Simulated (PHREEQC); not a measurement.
Part of a PHREEQC output (ion-association model, wateq4f.dat) (species under 1e-09 mol/kgw left out):

```
Initial solution 1.

-----------------------------Solution composition------------------------------

	Elements           Molality       Moles

	Cl                1.900e-02   1.900e-02
	F                 3.827e-02   3.827e-02
	Na                2.000e-02   2.000e-02
	Si                4.500e-05   4.500e-05

----------------------------Description of solution----------------------------

                                       pH  =   2.373      Charge balance
                                       pe  =   4.000
                        Activity of water  =   0.999
                 Ionic strength (mol/kgw)  =   2.481e-02
                       Mass of water (kg)  =   1.000e+00
                 Total alkalinity (eq/kg)  =  -3.727e-02
                       Temperature (°C)  =  25.00
                  Electrical balance (eq)  =   5.963e-18
 Percent error, 100*(Cat-|An|)/(Cat+|An|)  =   0.00
                               Iterations  =  12
                                  Total H  = 1.110495e+02
                                  Total O  = 5.550622e+01

----------------------------Distribution of species----------------------------

                                               Log       Log       Log    mole V
   Species          Molality    Activity  Molality  Activity     Gamma  cm³/mol

   H+              4.809e-03   4.239e-03    -2.318    -2.373    -0.055      0.00
   H2O             5.551e+01   9.987e-01     1.744    -0.001     0.000     18.07
Cl            1.900e-02
   Cl-             1.900e-02   1.626e-02    -1.721    -1.789    -0.068     (0)
F             3.827e-02
   HF              2.771e-02   2.787e-02    -1.557    -1.555     0.002     (0)
   F-              5.127e-03   4.384e-03    -2.290    -2.358    -0.068     (0)
   H2F2            2.012e-03   2.024e-03    -2.696    -2.694     0.002     (0)
   HF2-            5.482e-04   4.688e-04    -3.261    -3.329    -0.068     (0)
   SiF6-2          4.500e-05   2.500e-05    -4.347    -4.602    -0.255     (0)
   NaF             4.313e-05   4.338e-05    -4.365    -4.363     0.002     (0)
Na            2.000e-02
   Na+             1.996e-02   1.719e-02    -1.700    -1.765    -0.065     (0)
   NaF             4.313e-05   4.338e-05    -4.365    -4.363     0.002     (0)
Si            4.500e-05
   SiF6-2          4.500e-05   2.500e-05    -4.347    -4.602    -0.255     (0)

------------------------------Saturation indices-------------------------------

  Phase               SI** log IAP   log K(298 K,   1 atm)

  Chalcedony       -7.59    -11.14   -3.55  SiO2
  Cristobalite     -7.56    -11.14   -3.59  SiO2
  H2(g)           -12.75    -15.90   -3.15  H2
  H2O(g)           -1.51     -0.00    1.51  H2O
  Halite           -5.14     -3.55    1.58  NaCl
  O2(g)           -57.70    -60.59   -2.89  O2
  Quartz           -7.16    -11.14   -3.98  SiO2
  Silicagel        -8.13    -11.14   -3.02  SiO2
  SiO2(a)          -8.43    -11.14   -2.71  SiO2

**For a gas, SI = log10(fugacity). Fugacity = pressure * phi / 1 atm.
  For ideal gases, phi = 1.
```

### Question
What share of the F does its main species hold, and what mean charge does dissolved F carry?

### Answer
HF holds 72 % of the F; over all its species the charge per F is -0.15.

This is a speciation only: nothing precipitates in the calculation. Complexes and solids missing from the database can't appear. wateq4f.dat counts part of the HF as a dimer, H2F2, which phreeqc.dat doesn't know; its constant is uncertain. SiF6-2 is the database's only silicon fluoride. Rows of some solids may be left out of the saturation table. The pe isn't typed and stays at its default of 4, so the indices of metals, sulfur and redox gases mean little.
